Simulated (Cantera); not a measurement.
Cantera run:

```python
import numpy as np
import cantera as ct

gas_names = """
    C CF CF2 CF3 CF4 CH CHF3 CH2 CH2F2 CH3 CH3F CH4 C2 C2F2 C2F4 C2H C2HF C2H2,acetylene C2H2,vinylidene
    C2H3,vinyl C2H4 C2H5 C2H6 C3 C3H3,propargyl C3H4,allene C3H4,propyne C3H4,cyclo- C3H5,allyl
    C3H6,propylene C3H6,cyclo- C3H7,n-propyl C3H7,i-propyl C3H8 C4 C4H2 C4H4,1,3-cyclo- C4H6,butadiene
    C4H6,2-butyne C4H6,cyclo- C4H8,1-butene C4H8,cis2-buten C4H8,tr2-butene C4H8,isobutene C4H8,cyclo-
    C4H9,n-butyl C4H9,i-butyl C4H9,s-butyl C4H9,t-butyl C4H10,isobutane C4H10,n-butane C5 C5H6,1,3cyclo-
    C5H8,cyclo- C5H10,1-pentene C5H10,cyclo- C5H11,pentyl C5H11,t-pentyl C5H12,n-pentane C5H12,i-pentane
    CH3C(CH3)2CH3 C6H2 C6H5,phenyl C6H6 C6H10,cyclo- C6H12,1-hexene C6H12,cyclo- C6H13,n-hexyl
    C7H7,benzyl C7H8 C7H14,1-heptene C7H15,n-heptyl C7H16,n-heptane C8H8,styrene C8H10,ethylbenz
    C8H16,1-octene C8H17,n-octyl C8H18,isooctane C8H18,n-octane C9H19,n-nonyl C10H8,naphthale
    C10H21,n-decyl C12H9,o-bipheny C12H10,bipheny F F2 H HF H2 H2F2 H3F3 H4F4 H5F5 H6F6 H7F7
""".split()
cond_names = """
    C(gr) C6H6(L) C7H8(L) C8H18(L),n-octa
""".split()


def load(file, names, dense=False):
    # The tables refer to 1 bar. Condensed volumes are neglected.
    table = {s.name: s for s in ct.Species.list_from_file(file)}
    out = []
    for n in names:
        d = dict(table[n].input_data)
        d["thermo"] = dict(d["thermo"], **{"reference-pressure": 1e5})
        if dense:
            d["equation-of-state"] = {"model": "constant-volume", "density": "1e6 g/cm^3"}
        out.append(ct.Species.from_dict(d))
    return out


gas = ct.Solution(thermo="ideal-gas", species=load("nasa_gas.yaml", gas_names))
cond = {s.name: ct.Solution(thermo="fixed-stoichiometry", species=[s], name=s.name)
        for s in load("nasa_condensed.yaml", cond_names, dense=True)}
atoms = {
    'CH2F2': {'C': 1, 'H': 2, 'F': 2},
    'F2': {'F': 2},
    'H2': {'H': 2},
}
top_T = {'C(gr)': 4500}  # K; cautious upper limits of use, not melting points


def equilibrate(T, P, feed):
    n = {}
    for name, mol in feed.items():
        for a, k in atoms[name].items():
            n[a] = n.get(a, 0.0) + k * mol
    gas.TPX = T, P, n
    mass = sum(n.values()) * gas.mean_molecular_weight
    gas.equilibrate("TP")
    valid = [c for c in cond.values() if c.min_temp <= T <= top_T.get(c.name, c.max_temp)]
    mix = ct.Mixture([(gas, mass / gas.mean_molecular_weight)] + [(c, 0.0) for c in valid])
    mix.T, mix.P = T, P
    mix.equilibrate("TP", solver="vcs", rtol=1e-11, max_steps=5000)
    return mix


results = []
feed = {'CH2F2': 1, 'F2': 1.5, 'H2': 0.37}  # mol
P = 43000  # Pa
for T in [773, 973, 1173, 1373, 1573, 1773, 1973, 2173, 2373]:
    mix = equilibrate(T, P, feed)
    results.append((T, P, feed, dict(zip(mix.species_names, mix.species_moles))))

top = {s: max(r[3][s] / sum(r[3][g] for g in gas_names) for r in results) for s in gas_names}
cols = sorted((s for s in top if top[s] > 0.001), key=lambda s: -top[s])[:9]
seen = [c for c in cond_names if any(r[3].get(c, 0) > 1e-12 for r in results)]
print("log10 of partial pressures in bar; condensed amounts in mol")
print(f"{'T/K':>10s}" + "".join(f"{s[:9]:>10s}" for s in cols + seen))
for T, P, feed, n in results:
    ng = sum(n[g] for g in gas_names)
    print(f"{T:10.4g}" + "".join(f"{np.log10(max(n[s] / ng * P / 1e5, 1e-99)):10.3f}" for s in cols)
          + "".join(f"{n.get(c, 0):10.4g}" for c in seen))
```

Output:

```
log10 of partial pressures in bar; condensed amounts in mol
       T/K        HF       CF4       CF2         F       CF3     C(gr)
       773    -0.448    -1.134   -14.181   -16.334   -12.830     0.435
       973    -0.448    -1.134   -10.244   -11.951    -9.651     0.435
      1173    -0.448    -1.134    -7.660    -9.059    -7.561     0.435
      1373    -0.448    -1.134    -5.837    -7.008    -6.085     0.435
      1573    -0.448    -1.134    -4.485    -5.477    -4.988    0.4348
      1773    -0.448    -1.135    -3.444    -4.291    -4.142    0.4335
      1973    -0.450    -1.145    -2.624    -3.347    -3.476     0.426
      2173    -0.456    -1.184    -1.974    -2.584    -2.959    0.3962
      2373    -0.474    -1.316    -1.486    -1.974    -2.604    0.3169
```

Equilibrium computed with Cantera from the NASA thermochemical tables; the gas is ideal and each condensed phase is pure. Condensed phases not in the tables: fluorocarbon polymer. Gases not in the tables: C2F6 and larger saturated fluorocarbons.
